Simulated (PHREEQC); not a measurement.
PHREEQC input (Pitzer model, pitzer.dat):

```
SOLUTION 1
  temp 25
  units mol/kgw
  pH 7 charge
  Cl 1.96
  Mg 0.98
  B 0.228
  Na 0.114
END
```

Output (species under 1e-12 mol/kgw left out):

```
Initial solution 1.

-----------------------------Solution composition------------------------------

	Elements           Molality       Moles

	B                 2.280e-01   2.280e-01
	Cl                1.960e+00   1.960e+00
	Mg                9.800e-01   9.800e-01
	Na                1.140e-01   1.140e-01

----------------------------Description of solution----------------------------

                                       pH  =   7.895      Charge balance
                                       pe  =   4.000
    Specific Conductance (µS/cm,  25°C)  = 92700
                        Density (g/cm³)  =   1.08191
                               Volume (L)  =   1.02621
                        Activity of water  =   0.940
                 Ionic strength (mol/kgw)  =   2.971e+00
                       Mass of water (kg)  =   1.000e+00
                 Total alkalinity (eq/kg)  =   1.140e-01
                       Temperature (°C)  =  25.00
                  Electrical balance (eq)  =   8.791e-11
 Percent error, 100*(Cat-|An|)/(Cat+|An|)  =   0.00
                               Iterations  =  22
                         Gamma iterations  =   5
                      Osmotic coefficient  =   1.09059
                         Density of water  =   0.99704
                                  Total H  = 1.116221e+02
                                  Total O  = 5.621004e+01

----------------------------Distribution of species----------------------------

                                                    MacInnes  MacInnes
                                MacInnes       Log       Log       Log    mole V
   Species          Molality    Activity  Molality  Activity     Gamma  cm³/mol

   OH-             4.952e-06   7.469e-07    -5.305    -6.127    -0.821      0.73
   H+              7.887e-09   1.273e-08    -8.103    -7.895     0.208      0.00
   H2O             5.551e+01   9.395e-01     1.744    -0.027     0.000     18.07
B             2.280e-01
   B(OH)3          6.925e-02   9.642e-02    -1.160    -1.016     0.144     39.23
   MgB(OH)4+       4.822e-02   5.161e-02    -1.317    -1.287     0.030     (0)
   B(OH)4-         2.984e-02   4.104e-03    -1.525    -2.387    -0.862     (0)
   B4O5(OH)4-2     1.348e-02   4.722e-05    -1.870    -4.326    -2.455     (0)
   B3O3(OH)4-      8.929e-03   2.365e-03    -2.049    -2.626    -0.577     (0)
Cl            1.960e+00
   Cl-             1.960e+00   1.117e+00     0.292     0.048    -0.244     19.54
Mg            9.800e-01
   Mg+2            9.317e-01   5.018e-01    -0.031    -0.299    -0.269    -19.14
   MgB(OH)4+       4.822e-02   5.161e-02    -1.317    -1.287     0.030     (0)
   MgOH+           5.529e-05   5.749e-05    -4.257    -4.240     0.017     (0)
Na            1.140e-01
   Na+             1.140e-01   1.123e-01    -0.943    -0.950    -0.007      0.47

------------------------------Saturation indices-------------------------------

  Phase               SI** log IAP   log K(298 K,   1 atm)

  Bischofite       -4.96     -0.37    4.59  MgCl2:6H2O
  Borax            -2.77      9.69   12.46  Na2(B4O5(OH)4):8H2O
  Boric_acid,s     -0.99     -1.02   -0.03  B(OH)3
  Brucite          -1.67    -12.55  -10.88  Mg(OH)2
  H2O(g)           -1.53     -0.03    1.50  H2O
  Halite           -2.48     -0.90    1.58  NaCl
  MgCl2_2H2O      -14.81     -0.26   14.56  MgCl2:2H2O
  MgCl2_4H2O       -7.29     -0.31    6.98  MgCl2:4H2O
  NaB5O8:5H2O      -3.97      1.92    5.89  NaB5O8:5H2O
  NaBO2:4H2O       -3.72      5.85    9.57  NaBO2:4H2O

**For a gas, SI = log10(fugacity). Fugacity = pressure * phi / 1 atm.
  For ideal gases, phi = 1.
```

Precipitation was switched off in this run. In brines, pH and single-ion activities rest on the MacInnes convention. Rows of some solids may be left out of the saturation table. The pe isn't typed and stays at its default of 4, so the indices of metals, sulfur and redox gases mean little. The printed conductance leaves out ions that have no diffusion coefficient in the database.
